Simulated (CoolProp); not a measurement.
The fluid at 298.15 K and 0.869 MPa flows at 4 m/s in a round tube of 6 mm bore and 15 µm roughness, fully developed (64/Re and Nu = 3.66 if laminar; Colebrook and Gnielinski if turbulent). The same conditions are run with several fluids, on thermodynamics alone (safety and materials aside).

The numbers come from the reference Helmholtz-energy equation of state of each fluid (R227EA: Lemmon 2016; n-dodecane: Lemmon 2004; R236FA: Pan 2012; R152A: Outcalt 1996; R1234ze(E): Thol 2016) in CoolProp.

Problem. Rank R227EA, n-dodecane, R236FA, R152A, R1234ze(E) by Reynolds number, highest first.

Solution. R1234ze(E) (148000), R227EA (138000), R152A (133000), R236FA (113000), n-dodecane (13100)

```tsv
fluid	Darcy friction factor	pressure drop (Pa/m)	heat-transfer coefficient (W/(m² K))	mass flow (kg/h)
R227EA	0.0260	48200	9090	566
n-dodecane	0.0328	32700	3760	304
R236FA	0.0262	47600	9250	555
R152A	0.0260	31200	12000	367
R1234ze(E)	0.0259	40200	10600	474
```

Transport values come from each fluid's own correlations; those of R227EA, R236FA, R152A, R1234ze(E) are estimates that may be off by 10 % or more.
